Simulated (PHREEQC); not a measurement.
Model water analysis in mg/L, 79 °C, pH 2.06, pe 12:

```json
[
 {"constituent": "Na", "mg/L": "62.3"},
 {"constituent": "K", "mg/L": "14.7"},
 {"constituent": "Ca", "mg/L": "44"},
 {"constituent": "Mg", "mg/L": "53.7"},
 {"constituent": "Cl", "mg/L": "138"},
 {"constituent": "S(6) as SO4", "mg/L": "1120"},
 {"constituent": "N(5) as NO3", "mg/L": "11.5"},
 {"constituent": "Zn", "mg/L": "0.133"},
 {"constituent": "Li", "mg/L": "0.0427"},
 {"constituent": "Ba", "mg/L": "2.73"},
 {"constituent": "Al", "mg/L": "0.132"},
 {"constituent": "Si as SiO2", "mg/L": "0.0675"}
]
```

Valence states are taken as typed.

The numbers come from PHREEQC with the ion-association model, phreeqc.dat.

The ionic strength comes out as 0.0232 mol/kgw. The specific conductance is 11100 µS/cm and the total alkalinity comes out as -17.1 meq/kg. The charge-balance error is -1.6 %.

```
species  molality  activity   log γ
-------  --------  --------  ------
H+        0.00998   0.00871  -0.059
HSO4-     0.00708   0.00600  -0.071
Cl-       0.00390   0.00330  -0.073
SO4-2     0.00337   0.00178  -0.277
Na+       0.00268   0.00228  -0.070
Mg+2      0.00128  0.000693  -0.266
MgSO4    0.000934  0.000939   0.002
Ca+2     0.000857  0.000458  -0.272
K+       0.000366  0.000310  -0.073
CaSO4    0.000203  0.000204   0.002
NO3-     0.000186  0.000156  -0.075
CaHSO4+   3.90e-5   3.31e-5  -0.071
NaSO4-    3.18e-5   2.72e-5  -0.068
Ba+2      1.36e-5   7.08e-6  -0.284
KSO4-     1.01e-5   8.60e-6  -0.068
BaSO4     6.28e-6   6.32e-6   0.002
```

Precipitation was switched off in this run. The solution is supersaturated, for example in Barite, so a real one may precipitate; this is no full list. Constants without temperature data keep their 25 °C values here.
